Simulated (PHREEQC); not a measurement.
Polishing slurry liquid

Solution (25 °C): 0.0076 mol NH3 and 9.6e-05 mol H4SiO4 per kg of water. Closed to the air; pH follows from the charge balance.

Model: ion-association model, wateq4f.dat, run in PHREEQC.

Give the saturation index SI = log(IAP/K) of Quartz (SiO2), Chalcedony (SiO2), before anything precipitates. Which could form?

Quartz -0.80; Chalcedony -1.23. All of them are undersaturated. (pH 10.50.)
